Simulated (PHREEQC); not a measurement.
PHREEQC input (ion-association model, phreeqc.dat):

```
SOLUTION_MASTER_SPECIES
  Tma  Tma+  0  Tma  74.145  # tetramethylammonium, taken as a free cation
SOLUTION_SPECIES
  Tma+ = Tma+
    -log_k 0
    -gamma 4.0 0
SOLUTION 1
  temp 20
  units mol/kgw
  pH 7 charge
  Tma 0.00099
  Si 0.00072
  C(4) 0.17
  Na 0.34
END
```

Output (species under 1e-08 mol/kgw left out):

```
Initial solution 1.

-----------------------------Solution composition------------------------------

	Elements           Molality       Moles

	C(4)              1.700e-01   1.700e-01
	Na                3.400e-01   3.400e-01
	Si                7.200e-04   7.200e-04
	Tma               9.900e-04   9.900e-04

----------------------------Description of solution----------------------------

                                       pH  =  11.464      Charge balance
                                       pe  =   4.000
    Specific Conductance (µS/cm,  20°C)  = 16268
                        Density (g/cm³)  =   1.01683
                               Volume (L)  =   1.00136
                        Activity of water  =   0.993
                 Ionic strength (mol/kgw)  =   3.439e-01
                       Mass of water (kg)  =   1.000e+00
                 Total alkalinity (eq/kg)  =   3.410e-01
                       Total CO2 (mol/kg)  =   1.700e-01
                       Temperature (°C)  =  20.00
                  Electrical balance (eq)  =  -7.700e-11
 Percent error, 100*(Cat-|An|)/(Cat+|An|)  =  -0.00
                               Iterations  =  10
                                  Total H  = 1.110203e+02
                                  Total O  = 5.602207e+01

----------------------------Distribution of species----------------------------

                                               Log       Log       Log    mole V
   Species          Molality    Activity  Molality  Activity     Gamma  cm³/mol

   OH-             2.978e-03   1.980e-03    -2.526    -2.703    -0.177     -3.46
   H2O             5.551e+01   9.926e-01     1.744    -0.003     0.000     18.05
C(4)          1.700e-01
   CO3-2           8.515e-02   2.229e-02    -1.070    -1.652    -0.582     -3.48
   NaCO3-          8.212e-02   6.021e-02    -1.086    -1.220    -0.135      0.53
   HCO3-           2.539e-03   1.816e-03    -2.595    -2.741    -0.146     25.62
   NaHCO3          1.821e-04   1.971e-04    -3.740    -3.705     0.034      1.80
   CO2             1.398e-08   1.513e-08    -7.855    -7.820     0.034     34.19
Na            3.400e-01
   Na+             2.577e-01   1.875e-01    -0.589    -0.727    -0.138     -1.03
   NaCO3-          8.212e-02   6.021e-02    -1.086    -1.220    -0.135      0.53
   NaHCO3          1.821e-04   1.971e-04    -3.740    -3.705     0.034      1.80
Si            7.200e-04
   H3SiO4-         6.829e-04   4.642e-04    -3.166    -3.333    -0.168     28.33
   H2SiO4-2        2.513e-05   6.578e-06    -4.600    -5.182    -0.582     (0)
   H4SiO4          1.195e-05   1.293e-05    -4.923    -4.888     0.034     52.53
Tma           9.900e-04
   Tma+            9.900e-04   6.729e-04    -3.004    -3.172    -0.168     (0)

------------------------------Saturation indices-------------------------------

  Phase               SI** log IAP   log K(293 K,   1 atm)

  Chalcedony       -1.27     -4.88   -3.61  SiO2
  CO2(g)           -6.41     -7.82   -1.41  CO2
  H2(g)           -30.97    -34.06   -3.09  H2
  H2O(g)           -1.64     -0.00    1.63  H2O
  O2(g)           -23.06    -25.91   -2.85  O2
  Quartz           -0.83     -4.88   -4.06  SiO2
  SiO2(a)          -2.13     -4.88   -2.75  SiO2

**For a gas, SI = log10(fugacity). Fugacity = pressure * phi / 1 atm.
  For ideal gases, phi = 1.
```

This is a speciation only: nothing precipitates in the calculation. Complexes and solids missing from the database can't appear. (CH3)4N+ isn't in the database: it is added as a free cation with an ion size of 4 Å. Rows of some solids may be left out of the saturation table. The pe isn't typed and stays at its default of 4, so the indices of metals, sulfur and redox gases mean little.
